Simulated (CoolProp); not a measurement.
A single-stage vapour-compression cycle with the fluid: evaporating at 218.15 K (dew point), condensing at 238.15 K (bubble point), superheat 0 K, subcooling 2 K, compressor efficiency 0.75, no pressure losses. The same conditions are run with several fluids, on thermodynamics alone (safety and materials aside).

Values from CoolProp's reference Helmholtz-energy equation of state of each fluid (R1123: Akasaka 2020; R1234yf: Lemmon 2022; R13: Platzer 1990; propylene: Lemmon 2013; CH2F2 (R32): Tillner-Roth 1997; R125: Lemmon 2005). The equations of Platzer and Polt are older, rougher fits.

```
fluid        cooling COP  pressure ratio  discharge temperature (K)  refrigerating effect (kJ/kg)  volumetric capacity (kJ/m³)
-----------  -----------  --------------  -------------------------  ----------------------------  ---------------------------
R1123               7.61            2.39                      256.8                           ___                         1290
R1234yf              ___            2.80                      249.0                           173                          312
R13                 7.41            2.08                        ___                           118                         2580
propylene           7.70            2.43                      260.1                           407                          695
CH2F2 (R32)         7.54            2.60                      280.4                           357                          905
R125                 ___            2.59                      248.9                           148                          720
```

### Question
What belongs in the gaps?

### Answer

- R1123, refrigerating effect (kJ/kg): 197
- R1234yf, cooling COP: 7.71
- R13, discharge temperature (K): 251.8
- R125, cooling COP: 7.64
